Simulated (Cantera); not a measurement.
**Equilibrium for thermal oxidation and active oxidation of silicon: Si + H2O + H2**

A closed system holds: 1 mol Si, a varied amount of H2O, 2.1 mol H2, at 850000 Pa.

Equilibrium computed with Cantera from the NASA thermochemical tables; the gas is ideal and each condensed phase is pure. Candidate condensed phases: H2O, Si, SiO2; 18 gas species. Each liquid is taken as pure. Mutual solubility and eutectic melting of coexisting phases are not modelled. The tables hold silica as quartz up to 1696 K and as liquid above; real silica turns to tridymite and cristobalite and melts near 1996 K. Gases not in the tables: Si(OH)4. Kinetics and transport are ignored.

Map the stable condensed phases over T = 850, 950, 1050, 1150, 1250, 1350, 1450, 1550, 1650, 1750, 1850 °C and n(H2O) in mol = 0.022, 0.033, 0.05, 0.075, 0.11, 0.17, 0.26.


```
T in °C \ n(H2O) in mol
         0.022 0.033  0.05 0.075  0.11  0.17  0.26
   1850      A     A     A     A     A     A     A
   1750      A     A     A     A     B     B     B
   1650      A     A     B     B     B     B     B
   1550      B     B     B     B     B     B     B
   1450      B     B     B     B     B     B     B
   1350      B     B     B     B     B     B     B
   1250      B     B     B     B     B     B     B
   1150      B     B     B     B     B     B     B
   1050      B     B     B     B     B     B     B
    950      B     B     B     B     B     B     B
    850      B     B     B     B     B     B     B
```
A: Si; B: Si + SiO2.
